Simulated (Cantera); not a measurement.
Cantera with NASA thermochemical tables; ideal gases at 1 bar, condensed phases pure. Values are per mole of reaction as written; species without (g) are pure solids or liquids, kept so even where they would boil at 1 bar.

3 TiOCl₂(g) = 2 TiCl₃ + Ti + O₃(g)

```csv
T (K),ΔH° (kJ),ΔS° (J/K),ΔG° (kJ),log10 K
523,?,?,?,?
623,348.8,-382.6,587.1,-49.23
723,?,?,?,?
823,358.4,-369.2,662.3,-42.03
923,363.7,-363.2,698.9,-39.55
```

**Question.** Some entries are withheld; supply them.

**Answer.** 
- 523, ΔH° (kJ): 344.4
- 523, ΔS° (J/K): -390.3
- 523, ΔG° (kJ): 548.5
- 523, log10 K: -54.78
- 723, ΔH° (kJ): 353.4
- 723, ΔS° (J/K): -375.7
- 723, ΔG° (kJ): 625.1
- 723, log10 K: -45.16
